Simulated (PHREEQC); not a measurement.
A solution holds 19 mmol/kgw SrCl2, 0.0075 mmol/kgw CO2 and 7.5 mmol/kgw MgSO4, at 17 °C. Closed to the air; pH follows from the charge balance.

All values are PHREEQC results (ion-association model, wateq4f.dat), not measurements.

Question: The ionic strength comes out as 0.0742 mol/kgw. What activity coefficients do H+, Sr+2, SO4-2, HCO3-, Cl- get?

Answer: H+ 0.84, Sr+2 0.43, SO4-2 0.41, HCO3- 0.81, Cl- 0.79.

Precipitation was switched off in this run. Saturation is exceeded, for instance for Celestite; the values hold only as long as no solid forms.
